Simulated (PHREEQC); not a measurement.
Consider water at 41 °C with 0.0051 mol/kgw KH2PO4, 0.12 mol/kgw NaNO3 and 0.00024 mol/kgw HBF4. Closed to the air; pH follows from the charge balance.

Computed with PHREEQC (ion-association model, wateq4f.dat).

Each row changes one thing in this solution. This is a speciation only: nothing precipitates in the calculation.

| case | pH | ionic strength (mol/kgw) | H2PO4- (mol/kgw) | F- (mol/kgw) | HF (mol/kgw) | HPO4-2 (mol/kgw) |
|---|---|---|---|---|---|---|
| as made | 3.46 | 0.126 | 0.00487 | 0.000620 | 0.000311 | 2.16e-6 |
| NaNO3 from 0.12 to 0.24 mol/kgw | 3.45 | 0.245 | 0.00488 | 0.000623 | 0.000291 | 2.50e-6 |
| 0.044 mol/kgw K2CO3 added | 10.20 | 0.215 | 1.57e-6 | 0.000934 | 7.82e-11 | 0.00443 |
| NaNO3 left out | 3.49 | 0.00545 | 0.00484 | 0.000597 | 0.000357 | 1.29e-6 |
| diluted 10-fold with water | 4.14 | 0.0126 | 0.000504 | 8.46e-5 | 1.09e-5 | 6.65e-7 |

H3PO4, which wateq4f.dat lacks, is added to it with the constant of phreeqc.dat. At this temperature some constants are extrapolated from 25 °C, and those without enthalpy data are left unchanged. Real BF4- forms and hydrolyses slowly; the run takes it at equilibrium.
